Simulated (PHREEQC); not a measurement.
0.014 g of hydrous ferric oxide (600 m²/g; 0.2 weak and 0.005 strong sites per Fe, Dzombak-Morel constants, diffuse double layer) in 1 kg of water with 0.01 mol/kgw of an inert sodium salt and 0.0074 mmol/kgw NaAsO2, at 25 °C; the pH is set by adding NaOH or the inert anion's acid. The system is closed to oxygen. The system is closed to CO2. No solid was allowed to form.

Base run: PHREEQC, ion-association model, wateq4f.dat. Each further column changes one thing. The table gives As sorbed (%).

```
pH     base  background salt from 0.01 to 0.001 mol/kgw  oxide from 0.014 to 0.07 g/kgw
-----  ----  ------------------------------------------  ------------------------------
4      70.8                                        79.7                            93.8
4.67   78.1                                         [?]                            95.6
5.33   81.3                                        82.9                            96.3
6      82.6                                        83.2                            96.6
6.67   83.1                                        83.2                            96.7
7.33   83.1                                        83.1                            96.7
8.67   78.7                                        79.0                            95.6
9.33   66.0                                        67.0                            91.7
10     38.3                                        40.1                             [?]
10.67  12.7                                        14.2                            42.5
11.33   2.8                                         [?]                            12.4
12      0.4                                         0.4                             [?]
```

Q: What belongs in the gaps?

A: 
- 4.67, background salt from 0.01 to 0.001 mol/kgw: 82.1
- 10, oxide from 0.014 to 0.07 g/kgw: 76.7
- 11.33, background salt from 0.01 to 0.001 mol/kgw: 3.3
- 12, oxide from 0.014 to 0.07 g/kgw: 1.8
